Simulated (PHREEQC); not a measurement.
PHREEQC input (ion-association model, phreeqc.dat):

```
SOLUTION 1
  temp 25
  units mol/kgw
  pH 7 charge
  Cl 0.189436
  Fe(3) 0.0031
  Cu(2) 6.8e-05
  F 0.0022
  Na 0.1822
END
```

Output (species under 1e-08 mol/kgw left out):

```
Initial solution 1.

-----------------------------Solution composition------------------------------

	Elements           Molality       Moles

	Cl                1.894e-01   1.894e-01
	Cu(2)             6.800e-05   6.800e-05
	F                 2.200e-03   2.200e-03
	Fe(3)             3.100e-03   3.100e-03
	Na                1.822e-01   1.822e-01

----------------------------Description of solution----------------------------

                                       pH  =   3.130      Charge balance
                                       pe  =   4.000
    Specific Conductance (µS/cm,  25°C)  = 18866
                        Density (g/cm³)  =   1.00483
                               Volume (L)  =   1.00628
                        Activity of water  =   0.994
                 Ionic strength (mol/kgw)  =   1.924e-01
                       Mass of water (kg)  =   1.000e+00
                 Total alkalinity (eq/kg)  =  -6.200e-03
                       Temperature (°C)  =  25.00
                  Electrical balance (eq)  =  -1.530e-13
 Percent error, 100*(Cat-|An|)/(Cat+|An|)  =  -0.00
                               Iterations  =  11
                                  Total H  = 1.110143e+02
                                  Total O  = 5.550716e+01

----------------------------Distribution of species----------------------------

                                               Log       Log       Log    mole V
   Species          Molality    Activity  Molality  Activity     Gamma  cm³/mol

   H+              9.286e-04   7.421e-04    -3.032    -3.130    -0.097      0.00
   H2O             5.551e+01   9.936e-01     1.744    -0.003     0.000     18.07
Cl            1.894e-01
   Cl-             1.890e-01   1.358e-01    -0.723    -0.867    -0.144     18.45
   FeCl+2          2.564e-04   7.741e-05    -3.591    -4.111    -0.520     (0)
   FeCl2+          6.335e-05   4.696e-05    -4.198    -4.328    -0.130     (0)
   CuCl+           9.702e-06   6.998e-06    -5.013    -5.155    -0.142      1.12
   FeCl3           6.101e-07   6.378e-07    -6.215    -6.195     0.019     (0)
   CuCl2           4.883e-07   5.104e-07    -6.311    -6.292     0.019     31.02
Cu(2)         6.800e-05
   Cu+2            5.780e-05   1.914e-05    -4.238    -4.718    -0.480    -25.77
   CuCl+           9.702e-06   6.998e-06    -5.013    -5.155    -0.142      1.12
   CuCl2           4.883e-07   5.104e-07    -6.311    -6.292     0.019     31.02
F             2.200e-03
   FeF+2           1.454e-03   4.389e-04    -2.838    -3.358    -0.520     (0)
   FeF2+           3.459e-04   2.564e-04    -3.461    -3.591    -0.130     (0)
   F-              2.066e-05   1.467e-05    -4.685    -4.833    -0.149     -0.93
   HF              1.562e-05   1.633e-05    -4.806    -4.787     0.019     12.50
   FeF3            5.703e-06   5.962e-06    -5.244    -5.225     0.019     (0)
   NaF             1.103e-06   1.153e-06    -5.957    -5.938     0.019      7.26
Fe(3)         3.100e-03
   FeF+2           1.454e-03   4.389e-04    -2.838    -3.358    -0.520     (0)
   FeOH+2          5.405e-04   1.632e-04    -3.267    -3.787    -0.520     (0)
   FeF2+           3.459e-04   2.564e-04    -3.461    -3.591    -0.130     (0)
   FeCl+2          2.564e-04   7.741e-05    -3.591    -4.111    -0.520     (0)
   Fe+3            1.421e-04   1.887e-05    -3.848    -4.724    -0.877     (0)
   Fe(OH)2+        9.665e-05   7.234e-05    -4.015    -4.141    -0.126     (0)
   Fe2(OH)2+4      7.453e-05   7.166e-07    -4.128    -6.145    -2.017     (0)
   FeCl2+          6.335e-05   4.696e-05    -4.198    -4.328    -0.130     (0)
   Fe3(OH)4+5      1.536e-05   1.083e-08    -4.814    -7.965    -3.152     (0)
   FeF3            5.703e-06   5.962e-06    -5.244    -5.225     0.019     (0)
   FeCl3           6.101e-07   6.378e-07    -6.215    -6.195     0.019     (0)
   Fe(OH)3         1.194e-08   1.248e-08    -7.923    -7.904     0.019     (0)
Na            1.822e-01
   Na+             1.822e-01   1.366e-01    -0.739    -0.865    -0.125     -0.94
   NaF             1.103e-06   1.153e-06    -5.957    -5.938     0.019      7.26

------------------------------Saturation indices-------------------------------

  Phase               SI** log IAP   log K(298 K,   1 atm)

  Fe(OH)3(a)       -0.23      4.66    4.89  Fe(OH)3
  Goethite          5.66      4.66   -1.00  FeOOH
  H2(g)           -14.31    -17.41   -3.10  H2
  H2O(g)           -1.51     -0.00    1.50  H2O
  Halite           -3.30     -1.73    1.57  NaCl
  Hematite         13.33      9.32   -4.01  Fe2O3
  O2(g)           -54.67    -57.57   -2.89  O2

**For a gas, SI = log10(fugacity). Fugacity = pressure * phi / 1 atm.
  For ideal gases, phi = 1.
```

No solid was allowed to form. Examples of supersaturated solids here: Hematite (slow to form), Goethite (slow to form). Others may be too. Fluoro complexes past AlF4- and FeF3 are missing from the database. Rows of some solids may be left out of the saturation table. The pe isn't typed and stays at its default of 4, so the indices of metals, sulfur and redox gases mean little.
